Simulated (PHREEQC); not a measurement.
PHREEQC input (ion-association model, wateq4f.dat):

```
SOLUTION 1
  temp 60
  units mol/kgw
  pH 7 charge
  F 0.86
  Si 0.11
  B 0.043
END
```

Output (species under 1e-12 mol/kgw left out):

```
Initial solution 1.

-----------------------------Solution composition------------------------------

	Elements           Molality       Moles

	B                 4.300e-02   4.300e-02
	F                 8.600e-01   8.600e-01
	Si                1.100e-01   1.100e-01

----------------------------Description of solution----------------------------

                                       pH  =   0.703      Charge balance
                                       pe  =   4.000
                        Activity of water  =   0.992
                 Ionic strength (mol/kgw)  =   3.684e-01
                       Mass of water (kg)  =   1.000e+00
                 Total alkalinity (eq/kg)  =  -8.600e-01
                       Temperature (°C)  =  60.00
                  Electrical balance (eq)  =  -5.962e-10
 Percent error, 100*(Cat-|An|)/(Cat+|An|)  =  -0.00
                               Iterations  =   8
                                  Total H  = 1.113207e+02
                                  Total O  = 5.551484e+01

----------------------------Distribution of species----------------------------

                                               Log       Log       Log    mole V
   Species          Molality    Activity  Molality  Activity     Gamma  cm³/mol

   H+              2.597e-01   1.983e-01    -0.586    -0.703    -0.117      0.00
   H2O             5.551e+01   9.923e-01     1.744    -0.003     0.000     18.32
B             4.300e-02
   BF4-            4.133e-02   2.492e-02    -1.384    -1.604    -0.220     (0)
   H3BO3           8.351e-04   9.090e-04    -3.078    -3.041     0.037     (0)
   BF3OH-          7.481e-04   4.510e-04    -3.126    -3.346    -0.220     (0)
   BF2(OH)2-       8.564e-05   5.163e-05    -4.067    -4.287    -0.220     (0)
   BF(OH)3-        5.894e-08   3.553e-08    -7.230    -7.449    -0.220     (0)
   H2BO3-          7.751e-12   4.673e-12   -11.111   -11.330    -0.220     (0)
F             8.600e-01
   SiF6-2          1.087e-01   2.390e-02    -0.964    -1.622    -0.658     (0)
   BF4-            4.133e-02   2.492e-02    -1.384    -1.604    -0.220     (0)
   HF              3.779e-02   4.114e-02    -1.423    -1.386     0.037     (0)
   H2F2            1.059e-03   1.153e-03    -2.975    -2.938     0.037     (0)
   BF3OH-          7.481e-04   4.510e-04    -3.126    -3.346    -0.220     (0)
   F-              1.105e-04   7.072e-05    -3.957    -4.150    -0.194     (0)
   BF2(OH)2-       8.564e-05   5.163e-05    -4.067    -4.287    -0.220     (0)
   HF2-            1.997e-05   1.279e-05    -4.700    -4.893    -0.194     (0)
   BF(OH)3-        5.894e-08   3.553e-08    -7.230    -7.449    -0.220     (0)
Si            1.100e-01
   SiF6-2          1.087e-01   2.390e-02    -0.964    -1.622    -0.658     (0)
   H4SiO4          1.300e-03   1.415e-03    -2.886    -2.849     0.037     (0)
   H3SiO4-         4.283e-12   2.811e-12   -11.368   -11.551    -0.183     (0)

------------------------------Saturation indices-------------------------------

  Phase               SI** log IAP   log K(333 K,   1 atm)

  Chalcedony        0.35     -2.84   -3.19  SiO2
  Cristobalite      0.32     -2.84   -3.16  SiO2
  H2(g)            -9.41    -12.69   -3.29  H2
  H2O(g)           -0.70     -0.00    0.70  H2O
  O2(g)           -53.83    -56.90   -3.06  O2
  Quartz            0.68     -2.84   -3.52  SiO2
  Silicagel        -0.17     -2.84   -2.68  SiO2
  SiO2(a)          -0.39     -2.84   -2.45  SiO2

**For a gas, SI = log10(fugacity). Fugacity = pressure * phi / 1 atm.
  For ideal gases, phi = 1.
```

This is a speciation only: nothing precipitates in the calculation. Saturation is exceeded, for instance for Quartz (slow to form), Chalcedony (slow to form); the values hold only as long as no solid forms. Species that the database lacks are ignored. Away from 25 °C the constants follow the database's enthalpies or fits; those with neither stay at their 25 °C values. SiF6-2 is the database's only silicon fluoride. Real BF4- forms and hydrolyses slowly; the run takes it at equilibrium. Rows of some solids may be left out of the saturation table. The pe isn't typed and stays at its default of 4, so the indices of metals, sulfur and redox gases mean little. Solids whose constants lack an enthalpy keep their 25 °C log K in the table.
